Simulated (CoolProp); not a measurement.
The fluid at 425.27 K and 0.0321 MPa is throttled through a valve to 0.0171 MPa with no heat exchange. The same conditions are run with several fluids, on thermodynamics alone (safety and materials aside).

Values from CoolProp's reference Helmholtz-energy equation of state of each fluid (dimethyl carbonate: Zhou 2011; n-nonane: Lemmon 2006; cyclopropane: Polt 1992; R410A: Lemmon 2003; diethyl ether: Thol 2014). The equations of Platzer and Polt are older, rougher fits. Blends and air are pseudo-pure fits.

```csv
fluid,temperature change (K),final density (kg/m³)
dimethyl carbonate,-0.2,[?]
n-nonane,-0.4,[?]
cyclopropane,-0.1,[?]
R410A,-0.1,0.351
diethyl ether,-0.2,0.359
```

Question: Complete the blanks.

Answer: 
- dimethyl carbonate, final density (kg/m³): 0.437
- n-nonane, final density (kg/m³): 0.627
- cyclopropane, final density (kg/m³): 0.204
